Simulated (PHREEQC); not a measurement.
PHREEQC input (ion-association model, phreeqc.dat):

```
SOLUTION 1
  temp 25
  units mmol/kgw
  pH 7 charge
  Br 62
  Cl 9
  Al 1.2
  Mg 2.7
END
```

Output (species under 1e-12 mol/kgw left out):

```
Initial solution 1.

-----------------------------Solution composition------------------------------

	Elements           Molality       Moles

	Al                1.200e-03   1.200e-03
	Br                6.200e-02   6.200e-02
	Cl                9.000e-03   9.000e-03
	Mg                2.700e-03   2.700e-03

----------------------------Description of solution----------------------------

                                       pH  =   1.285      Charge balance
                                       pe  =   4.000
    Specific Conductance (µS/cm,  25°C)  = 23281
                        Density (g/cm³)  =   1.00087
                               Volume (L)  =   1.00456
                        Activity of water  =   0.998
                 Ionic strength (mol/kgw)  =   7.730e-02
                       Mass of water (kg)  =   1.000e+00
                 Total alkalinity (eq/kg)  =  -6.200e-02
                       Temperature (°C)  =  25.00
                  Electrical balance (eq)  =   1.632e-12
 Percent error, 100*(Cat-|An|)/(Cat+|An|)  =   0.00
                               Iterations  =  13
                                  Total H  = 1.110744e+02
                                  Total O  = 5.550622e+01

----------------------------Distribution of species----------------------------

                                               Log       Log       Log    mole V
   Species          Molality    Activity  Molality  Activity     Gamma  cm³/mol

   H+              6.200e-02   5.183e-02    -1.208    -1.285    -0.078      0.00
   H2O             5.551e+01   9.977e-01     1.744    -0.001     0.000     18.07
Al            1.200e-03
   Al+3            1.200e-03   2.392e-04    -2.921    -3.621    -0.700    -41.21
   AlOH+2          1.097e-07   4.573e-08    -6.960    -7.340    -0.380    -27.17
   Al(OH)2+        8.586e-12   6.899e-12   -11.066   -11.161    -0.095     (0)
Br            6.200e-02
   Br-             6.200e-02   4.798e-02    -1.208    -1.319    -0.111     24.78
Cl            9.000e-03
   Cl-             9.000e-03   7.064e-03    -2.046    -2.151    -0.105     18.30
Mg            2.700e-03
   Mg+2            2.700e-03   1.173e-03    -2.569    -2.931    -0.362    -21.21

------------------------------Saturation indices-------------------------------

  Phase               SI** log IAP   log K(298 K,   1 atm)

  Al(OH)3(a)      -10.57      0.23   10.80  Al(OH)3
  Gibbsite         -7.88      0.23    8.11  Al(OH)3
  H2(g)           -10.62    -13.72   -3.10  H2
  H2O(g)           -1.50     -0.00    1.50  H2O
  O2(g)           -62.05    -64.94   -2.89  O2

**For a gas, SI = log10(fugacity). Fugacity = pressure * phi / 1 atm.
  For ideal gases, phi = 1.
```

This is a speciation only: nothing precipitates in the calculation. Species that the database lacks are ignored. Rows of some solids may be left out of the saturation table. The pe isn't typed and stays at its default of 4, so the indices of metals, sulfur and redox gases mean little.
